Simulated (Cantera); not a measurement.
Cantera with NASA thermochemical tables; ideal gases at 1 bar, condensed phases pure. Values are per mole of reaction as written; species without (g) are pure solids or liquids, kept so even where they would boil at 1 bar.

Problem. Between 350 and 1250 K, where is each reaction favourable under standard conditions?
- 5 NO(g) + 6 CuF₂ ⇌ 4 NF₃(g) + 3 Cu₂O + NO₂(g)
- CuF₂ + N₂O(g) + 2 F₂(g) ⇌ 2 NF₃(g) + CuO

Solution. 
- 5 NO(g) + 6 CuF₂ ⇌ 4 NF₃(g) + 3 Cu₂O + NO₂(g): ΔG° is 1758 kJ at 350 K and 1841 kJ at 1250 K; it stays positive (K < 1). ΔH° is 1346 kJ and ΔS° -396 J/K at 1250 K.
- CuF₂ + N₂O(g) + 2 F₂(g) ⇌ 2 NF₃(g) + CuO: ΔG° is 86 kJ at 350 K and 225 kJ at 1250 K; it stays positive (K < 1). ΔH° is -24 kJ and ΔS° -199 J/K at 1250 K.
